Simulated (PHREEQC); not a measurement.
0.32 g of hydrous ferric oxide (600 m²/g; 0.2 weak and 0.005 strong sites per Fe, Dzombak-Morel constants, diffuse double layer) in 1 kg of water with 0.01 mol/kgw of an inert sodium salt and 0.00073 mol NaH2PO4, 3.2e-05 mol PbCl2 and 2.8e-05 mol Na2SO4, at 25 °C; the pH is set by adding NaOH or the inert anion's acid. Oxygen alone is held at its pressure in air (log pO2 = -0.68). No CO2 enters from the air. Precipitation was switched off in this run.

The series has 17 steps of pH, from 4 to 12.

All values are PHREEQC results (ion-association model, wateq4f.dat), not measurements.

Near which pH is half of the P sorbed, and on which side is more sorbed?

Near pH 7.7, with more sorbed at lower pH.

Near which pH is half of the Pb sorbed, and on which side is more sorbed?

Near pH 4.3, with more sorbed at higher pH.

At which pH does the surface charge pass through zero?

Near pH 5.4.

Along this series the solution becomes supersaturated in solids that the run did not let form, among them Clpyromorphite, Hxypyromorphite. Complexes and solids missing from the database can't appear. H3PO4, which wateq4f.dat lacks, is added to it with the constant of phreeqc.dat. The database has no phosphate complexes of Pb.
